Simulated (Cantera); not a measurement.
Source: NASA polynomial tables (part measured, part estimated), evaluated in Cantera. Values are per mole of reaction as written; species without (g) are pure solids or liquids, kept so even where they would boil at 1 bar.

4 Al + O₂(g) = 2 Al₂O(g)

```tsv
T (K)	ΔH° (kJ)	ΔS° (J/K)	ΔG° (kJ)	log10 K	condensed phases
300	…	…	…	…	Al(s)
1148	…	…	…	…	Al(l)
1348	-369.5	93.0	-494.8	19.17	Al(l)
1548	-377.6	87.4	-512.8	17.30	Al(l)
1748	-385.7	82.4	-529.8	15.83	Al(l)
1948	…	…	…	…	Al(l)
2148	…	…	…	…	Al(l)
```

Question: Some entries are withheld; supply them.

Answer: 
- 300, ΔH° (kJ): -290.4
- 300, ΔS° (J/K): 186.2
- 300, ΔG° (kJ): -346.3
- 300, log10 K: 60.29
- 1148, ΔH° (kJ): -361.4
- 1148, ΔS° (J/K): 99.4
- 1148, ΔG° (kJ): -475.6
- 1148, log10 K: 21.64
- 1948, ΔH° (kJ): -393.8
- 1948, ΔS° (J/K): 78.0
- 1948, ΔG° (kJ): -545.8
- 1948, log10 K: 14.64
- 2148, ΔH° (kJ): -402.0
- 2148, ΔS° (J/K): 74.0
- 2148, ΔG° (kJ): -561.0
- 2148, log10 K: 13.64
